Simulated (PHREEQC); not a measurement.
# Alkaline etch or developer

Make-up at 79 °C: 0.004 mol/kgw NaOH, 0.24 mol/kgw NaAlO2 and 0.28 mol/kgw Na2CO3. Closed to the air; pH follows from the charge balance.

Equilibrium calculation in PHREEQC: ion-association model, phreeqc.dat.

Q: Give the saturation index SI = log(IAP/K) of Al(OH)3(a) (Al(OH)3), Gibbsite (Al(OH)3), before anything precipitates. Which could form?

A: Al(OH)3(a) -0.89; Gibbsite +1.38. Supersaturated: Gibbsite. (pH 10.25.)

At this temperature some constants are extrapolated from 25 °C, and those without enthalpy data are left unchanged.
